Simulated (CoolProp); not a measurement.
R1234ze(E) at 293.15 K and 0.0521 MPa is compressed adiabatically to 0.264 MPa with isentropic efficiency 0.75. Each further row changes one setting.

The numbers come from the reference Helmholtz-energy equation of state, Thol 2016 in CoolProp.

```csv
case,work (kJ/kg),final temperature (K),final density (kg/m³)
as stated,48.4,348.8,10.8
efficiency 1,36.3,?,?
efficiency 0.65,55.8,?,?
```

What belongs in the gaps?


- efficiency 1, final temperature (K): 336.3
- efficiency 1, final density (kg/m³): 11.2
- efficiency 0.65, final temperature (K): 356.4
- efficiency 0.65, final density (kg/m³): 10.5
